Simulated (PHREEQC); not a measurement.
Dissolve 0.019 mol NH4HF2, 0.015 mol (NH4)2SiF6, 0.00051 mol H3PO4 and 0.25 mol HCl per kg of water at 87 °C. Closed to the air; pH follows from the charge balance.

The numbers come from PHREEQC with the ion-association model, wateq4f.dat.

Give the saturation index SI = log(IAP/K) of Chalcedony (SiO2), Quartz (SiO2), SiO2(a) (SiO2), before anything precipitates. Which could form?

Chalcedony +0.45; Quartz +0.72; SiO2(a) -0.22. Supersaturated: Chalcedony, Quartz. (pH 0.77.)

H3PO4, which wateq4f.dat lacks, is added to it with the constant of phreeqc.dat. Constants without temperature data keep their 25 °C values here. SiF6-2 is the database's only silicon fluoride.
